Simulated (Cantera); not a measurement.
# Reactions in the system H-N-O-V

Standard-state values (1 bar) from the NASA 1993 polynomials, evaluated with Cantera. Values are per mole of reaction as written; species without (g) are pure solids or liquids, kept so even where they would boil at 1 bar. VO: taken at fixed stoichiometry.

V2O5 + 3 H(g) → 3 OH(g) + 2 VO

```json
[
 {"T (K)": "300", "ΔH° (kJ)": "151.1", "ΔS° (J/K)": "154.5", "ΔG° (kJ)": "104.7", "log10 K": "-18.23", "condensed phases": "V2O5(s), VO(s)"},
 {"T (K)": "1450", "ΔH° (kJ)": "50.4", "ΔS° (J/K)": "38.2", "ΔG° (kJ)": "-5.0", "log10 K": "0.18", "condensed phases": "V2O5(l), VO(s)"},
 {"T (K)": "1475", "ΔH° (kJ)": "50.0", "ΔS° (J/K)": "37.9", "ΔG° (kJ)": "-6.0", "log10 K": "0.21", "condensed phases": "V2O5(l), VO(s)"},
 {"T (K)": "1500", "ΔH° (kJ)": "49.5", "ΔS° (J/K)": "37.6", "ΔG° (kJ)": "-6.9", "log10 K": "0.24", "condensed phases": "V2O5(l), VO(s)"},
 {"T (K)": "1525", "ΔH° (kJ)": "49.1", "ΔS° (J/K)": "37.3", "ΔG° (kJ)": "-7.8", "log10 K": "0.27", "condensed phases": "V2O5(l), VO(s)"},
 {"T (K)": "1550", "ΔH° (kJ)": "48.7", "ΔS° (J/K)": "37.1", "ΔG° (kJ)": "-8.8", "log10 K": "0.30", "condensed phases": "V2O5(l), VO(s)"},
 {"T (K)": "1575", "ΔH° (kJ)": "48.3", "ΔS° (J/K)": "36.8", "ΔG° (kJ)": "-9.7", "log10 K": "0.32", "condensed phases": "V2O5(l), VO(s)"},
 {"T (K)": "1600", "ΔH° (kJ)": "48.0", "ΔS° (J/K)": "36.6", "ΔG° (kJ)": "-10.6", "log10 K": "0.35", "condensed phases": "V2O5(l), VO(s)"},
 {"T (K)": "1625", "ΔH° (kJ)": "47.7", "ΔS° (J/K)": "36.4", "ΔG° (kJ)": "-11.5", "log10 K": "0.37", "condensed phases": "V2O5(l), VO(s)"},
 {"T (K)": "1650", "ΔH° (kJ)": "47.4", "ΔS° (J/K)": "36.2", "ΔG° (kJ)": "-12.4", "log10 K": "0.39", "condensed phases": "V2O5(l), VO(s)"}
]
```

2 NH3(g) + 7 V2O5 → N2O(g) + 7 V2O4 + 3 H2O2(g)

| T (K) | ΔH° (kJ) | ΔS° (J/K) | ΔG° (kJ) | log10 K | condensed phases |
|---|---|---|---|---|---|
| 300 | 628.4 | 348.6 | 523.9 | -91.21 | V2O5(s), V2O4(s) |
| 1450 | 203.0 | 13.7 | 183.1 | -6.60 | V2O5(l), V2O4(s) |
| 1475 | 202.9 | 13.6 | 182.8 | -6.47 | V2O5(l), V2O4(s) |
| 1500 | 202.8 | 13.6 | 182.4 | -6.35 | V2O5(l), V2O4(s) |
| 1525 | 202.9 | 13.6 | 182.1 | -6.24 | V2O5(l), V2O4(s) |
| 1550 | 203.0 | 13.7 | 181.8 | -6.13 | V2O5(l), V2O4(s) |
| 1575 | 203.3 | 13.9 | 181.4 | -6.02 | V2O5(l), V2O4(s) |
| 1600 | 203.6 | 14.1 | 181.1 | -5.91 | V2O5(l), V2O4(s) |
| 1625 | 204.0 | 14.3 | 180.7 | -5.81 | V2O5(l), V2O4(s) |
| 1650 | 204.5 | 14.6 | 180.4 | -5.71 | V2O5(l), V2O4(s) |
